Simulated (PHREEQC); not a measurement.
Solution (25 °C): 0.0011 mol/kgw H2SO4 and 0.0016 mol/kgw CuSO4. Closed to the air; pH follows from the charge balance.

All values are PHREEQC results (ion-association model, wateq4f.dat), not measurements.

Question: Give the saturation index SI = log(IAP/K) of Chalcanthite (CuSO4:5H2O), Tenorite (CuO), before anything precipitates. Which could form?

Answer: Chalcanthite -3.22; Tenorite -5.15. All of them are undersaturated. (pH 2.75.)

A positive SI says that a solid can form, not how fast.
